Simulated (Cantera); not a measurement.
A perfectly stirred reactor is fed with C₂H₆ : O₂ : N₂ = 0.011 : 0.0064 : 1 (molar parts), at 10.0 bar; it is held at 925 K, and followed from long to short residence time.

Detailed kinetics in Cantera: GRI-Mech 3.0 (53 species, 325 reactions). GRI-Mech 3.0 stops at C3 and has no aromatics, soot or wall deposition, so with more carbon than oxygen in the feed, carbon stays in small species such as C2H2 where larger ones or solid carbon would form.

Question: What does this change do: pressure from 10.0 bar to 1.01 bar?

Answer: 
| quantity | before | after |
|---|---|---|
| x(C₂H₆) at τ = 1.40 s | 0.00366 | 0.0108 |
| x(O₂) at τ = 1.40 s | 0.000146 | 0.00628 |
| x(CH₃) at τ = 1.40 s | 1.21e-7 | 8.59e-10 |
| x(CH₂O) at τ = 1.40 s | 0.000148 | 3.27e-7 |
| x(CO) at τ = 1.40 s | 0.00325 | 3.01e-8 |
| x(C₂H₆) at τ = 99.0 ms | 0.0108 | 0.0108 |
| x(O₂) at τ = 99.0 ms | 0.00629 | 0.00629 |
| x(CH₃) at τ = 99.0 ms | 1.67e-10 | 1.33e-9 |
| x(CH₂O) at τ = 99.0 ms | 6.01e-9 | 4.27e-9 |
| x(CO) at τ = 99.0 ms | 5.54e-11 | 3.95e-12 |
